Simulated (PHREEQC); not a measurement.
Part of a PHREEQC output (ion-association model, phreeqc.dat) (species under 1e-09 mol/kgw left out):

```
Initial solution 1.

-----------------------------Solution composition------------------------------

	Elements           Molality       Moles

	Al                3.500e-04   3.500e-04
	Cl                1.050e-03   1.050e-03
	Mn(2)             1.700e-03   1.700e-03
	N(5)              3.000e-02   3.000e-02
	S(6)              1.700e-03   1.700e-03

----------------------------Description of solution----------------------------

                                       pH  =   1.599      Charge balance
                                       pe  =   4.000
    Specific Conductance (µS/cm,  25°C)  = 11249
                        Density (g/cm³)  =   0.99832
                               Volume (L)  =   1.00388
                        Activity of water  =   0.999
                 Ionic strength (mol/kgw)  =   3.630e-02
                       Mass of water (kg)  =   1.000e+00
                 Total alkalinity (eq/kg)  =  -3.000e-02
                       Temperature (°C)  =  25.00
                  Electrical balance (eq)  =   2.431e-13
 Percent error, 100*(Cat-|An|)/(Cat+|An|)  =   0.00
                               Iterations  =  13
                                  Total H  = 1.110424e+02
                                  Total O  = 5.560302e+01

----------------------------Distribution of species----------------------------

                                               Log       Log       Log    mole V
   Species          Molality    Activity  Molality  Activity     Gamma  cm³/mol

   H+              2.907e-02   2.519e-02    -1.537    -1.599    -0.062      0.00
   H2O             5.551e+01   9.989e-01     1.744    -0.000     0.000     18.07
Al            3.500e-04
   Al+3            2.620e-04   7.225e-05    -3.582    -4.141    -0.559    -41.49
   AlSO4+          8.674e-05   7.285e-05    -4.062    -4.138    -0.076     (0)
   Al(SO4)2-       8.745e-07   7.344e-07    -6.058    -6.134    -0.076     (0)
   AlHSO4+2        3.279e-07   1.627e-07    -6.484    -6.789    -0.304     (0)
   AlOH+2          5.555e-08   2.846e-08    -7.255    -7.546    -0.291    -27.34
Cl            1.050e-03
   Cl-             1.046e-03   8.732e-04    -2.980    -3.059    -0.079     18.22
   MnCl+           3.622e-06   3.055e-06    -5.441    -5.515    -0.074     -2.98
   MnCl2           1.155e-09   1.164e-09    -8.938    -8.934     0.004     85.89
Mn(2)         1.700e-03
   Mn+2            1.646e-03   8.587e-04    -2.784    -3.066    -0.283    -18.97
   MnSO4           4.828e-05   4.868e-05    -4.316    -4.313     0.004     22.54
   MnCl+           3.622e-06   3.055e-06    -5.441    -5.515    -0.074     -2.98
   Mn(NO3)2        2.093e-06   2.110e-06    -5.679    -5.676     0.004     41.04
   MnCl2           1.155e-09   1.164e-09    -8.938    -8.934     0.004     85.89
N(5)          3.000e-02
   NO3-            3.000e-02   2.485e-02    -1.523    -1.605    -0.082     29.64
   Mn(NO3)2        2.093e-06   2.110e-06    -5.679    -5.676     0.004     41.04
S(6)          1.700e-03
   HSO4-           9.304e-04   7.809e-04    -3.031    -3.107    -0.076     40.42
   SO4-2           6.325e-04   3.188e-04    -3.199    -3.496    -0.298     15.11
   AlSO4+          8.674e-05   7.285e-05    -4.062    -4.138    -0.076     (0)
   MnSO4           4.828e-05   4.868e-05    -4.316    -4.313     0.004     22.54
   Al(SO4)2-       8.745e-07   7.344e-07    -6.058    -6.134    -0.076     (0)
   AlHSO4+2        3.279e-07   1.627e-07    -6.484    -6.789    -0.304     (0)

------------------------------Saturation indices-------------------------------

  Phase               SI** log IAP   log K(298 K,   1 atm)

  Al(OH)3(a)      -10.15      0.65   10.80  Al(OH)3
  Gibbsite         -7.46      0.65    8.11  Al(OH)3
  H2(g)           -11.25    -14.35   -3.10  H2
  H2O(g)           -1.50     -0.00    1.50  H2O
  Hausmannite     -49.44     11.59   61.03  Mn3O4
  Manganite       -19.61      5.73   25.34  MnOOH
  O2(g)           -60.79    -63.69   -2.89  O2
  Pyrochroite     -15.07      0.13   15.20  Mn(OH)2
  Pyrolusite      -30.05     11.33   41.38  MnO2:H2O

**For a gas, SI = log10(fugacity). Fugacity = pressure * phi / 1 atm.
  For ideal gases, phi = 1.
```

**Question.** What share of the Al does its main species hold, and what mean charge does dissolved Al carry?

**Answer.** Al+3 holds 75 % of the Al; over all its species the charge per Al is 2.49.

Precipitation was switched off in this run. Species that the database lacks are ignored. Rows of some solids may be left out of the saturation table. The pe isn't typed and stays at its default of 4, so the indices of metals, sulfur and redox gases mean little.
